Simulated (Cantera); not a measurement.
A Cantera script and what it prints.

```python
import numpy as np
import cantera as ct

gas_names = """
    C CF CF2 CF3 CF4 CH CHF3 CH2 CH2F2 CH3 CH3F CH4 C2 C2F2 C2F4 C2H C2HF C2H2,acetylene C2H2,vinylidene
    C2H3,vinyl C2H4 C2H5 C2H6 C3 C3H3,propargyl C3H4,allene C3H4,propyne C3H4,cyclo- C3H5,allyl
    C3H6,propylene C3H6,cyclo- C3H7,n-propyl C3H7,i-propyl C3H8 C4 C4H2 C4H4,1,3-cyclo- C4H6,butadiene
    C4H6,2-butyne C4H6,cyclo- C4H8,1-butene C4H8,cis2-buten C4H8,tr2-butene C4H8,isobutene C4H8,cyclo-
    C4H9,n-butyl C4H9,i-butyl C4H9,s-butyl C4H9,t-butyl C4H10,isobutane C4H10,n-butane C5 C5H6,1,3cyclo-
    C5H8,cyclo- C5H10,1-pentene C5H10,cyclo- C5H11,pentyl C5H11,t-pentyl C5H12,n-pentane C5H12,i-pentane
    CH3C(CH3)2CH3 C6H2 C6H5,phenyl C6H6 C6H10,cyclo- C6H12,1-hexene C6H12,cyclo- C6H13,n-hexyl
    C7H7,benzyl C7H8 C7H14,1-heptene C7H15,n-heptyl C7H16,n-heptane C8H8,styrene C8H10,ethylbenz
    C8H16,1-octene C8H17,n-octyl C8H18,isooctane C8H18,n-octane C9H19,n-nonyl C10H8,naphthale
    C10H21,n-decyl C12H9,o-bipheny C12H10,bipheny F F2 H HF H2 H2F2 H3F3 H4F4 H5F5 H6F6 H7F7 Si SiC SiC2
    SiC4H12 SiF SiF2 SiF3 SiF4 SiH SiHF3 SiH2 SiH2F2 SiH3 SiH3F SiH4 Si2 Si2C Si3
""".split()
cond_names = """
    C(gr) C6H6(L) C7H8(L) C8H18(L),n-octa Si(cr) Si(L) SiC(b)
""".split()


def load(file, names, dense=False):
    # The tables refer to 1 bar. Condensed volumes are neglected.
    table = {s.name: s for s in ct.Species.list_from_file(file)}
    out = []
    for n in names:
        d = dict(table[n].input_data)
        d["thermo"] = dict(d["thermo"], **{"reference-pressure": 1e5})
        if dense:
            d["equation-of-state"] = {"model": "constant-volume", "density": "1e6 g/cm^3"}
        out.append(ct.Species.from_dict(d))
    return out


gas = ct.Solution(thermo="ideal-gas", species=load("nasa_gas.yaml", gas_names))
cond = {s.name: ct.Solution(thermo="fixed-stoichiometry", species=[s], name=s.name)
        for s in load("nasa_condensed.yaml", cond_names, dense=True)}
atoms = {
    'SiF4': {'Si': 1, 'F': 4},
    'C2H2': {'C': 2, 'H': 2},
    'H2': {'H': 2},
}
top_T = {'C(gr)': 4500, 'SiC(b)': 3050}  # K; cautious upper limits of use, not melting points


def equilibrate(T, P, feed):
    n = {}
    for name, mol in feed.items():
        for a, k in atoms[name].items():
            n[a] = n.get(a, 0.0) + k * mol
    gas.TPX = T, P, n
    mass = sum(n.values()) * gas.mean_molecular_weight
    gas.equilibrate("TP")
    valid = [c for c in cond.values() if c.min_temp <= T <= top_T.get(c.name, c.max_temp)]
    mix = ct.Mixture([(gas, mass / gas.mean_molecular_weight)] + [(c, 0.0) for c in valid])
    mix.T, mix.P = T, P
    mix.equilibrate("TP", solver="vcs", rtol=1e-11, max_steps=5000)
    return mix


results = []
T = 1475  # K
P = 370  # Pa
for m in [0.015, 0.019, 0.024, 0.031, 0.039, 0.05, 0.064, 0.082, 0.11, 0.14, 0.17, 0.22, 0.28]:
    feed = {'SiF4': 1, 'C2H2': m, 'H2': 5.1}  # mol
    mix = equilibrate(T, P, feed)
    results.append((T, P, feed, dict(zip(mix.species_names, mix.species_moles))))

top = {s: max(r[3][s] / sum(r[3][g] for g in gas_names) for r in results) for s in gas_names}
cols = sorted((s for s in top if top[s] > 1e-06), key=lambda s: -top[s])[:8]
seen = [c for c in cond_names if any(r[3].get(c, 0) > 1e-12 for r in results)]
print("log10 of partial pressures in bar; condensed amounts in mol")
print(f"{'n(C2H2)':>10s}" + "".join(f"{s[:9]:>10s}" for s in cols + seen))
for T, P, feed, n in results:
    ng = sum(n[g] for g in gas_names)
    print(f"{feed['C2H2']:10.4g}" + "".join(f"{np.log10(max(n[s] / ng * P / 1e5, 1e-99)):10.3f}" for s in cols)
          + "".join(f"{n.get(c, 0):10.4g}" for c in seen))
```

It prints:

```
log10 of partial pressures in bar; condensed amounts in mol
   n(C2H2)        H2      SiF4        HF      SiF3     SiHF3      SiF2         H    SiH2F2     C(gr)    SiC(b)
     0.015    -2.521    -3.289    -4.043    -4.145    -5.156    -5.226    -6.148    -7.362   0.02989         0
     0.019    -2.521    -3.290    -4.043    -4.145    -5.156    -5.226    -6.148    -7.362   0.03789         0
     0.024    -2.521    -3.290    -4.043    -4.145    -5.157    -5.226    -6.148    -7.362   0.04789         0
     0.031    -2.521    -3.291    -4.043    -4.145    -5.157    -5.226    -6.148    -7.362   0.06189         0
     0.039    -2.521    -3.291    -4.044    -4.146    -5.157    -5.226    -6.148    -7.362   0.07789         0
      0.05    -2.521    -3.292    -4.044    -4.146    -5.157    -5.226    -6.147    -7.362   0.09989         0
     0.064    -2.521    -3.293    -4.044    -4.147    -5.158    -5.226    -6.147    -7.361    0.1279         0
     0.082    -2.520    -3.295    -4.045    -4.147    -5.158    -5.226    -6.147    -7.361    0.1639         0
      0.11    -2.520    -3.297    -4.046    -4.149    -5.159    -5.226    -6.147    -7.361    0.2199 3.186e-05
      0.14    -2.520    -3.299    -4.046    -4.150    -5.161    -5.227    -6.147    -7.362    0.2797 0.0001404
      0.17    -2.519    -3.301    -4.046    -4.152    -5.162    -5.228    -6.147    -7.362    0.3396 0.0002488
      0.22    -2.518    -3.305    -4.047    -4.155    -5.165    -5.230    -6.146    -7.363    0.4395 0.0004295
      0.28    -2.518    -3.309    -4.048    -4.158    -5.167    -5.232    -6.146    -7.365    0.5592 0.0006461
```

Equilibrium computed with Cantera from the NASA thermochemical tables; the gas is ideal and each condensed phase is pure. The tables' values for SiF3, SiF2 are old estimates; treat these amounts as uncertain.
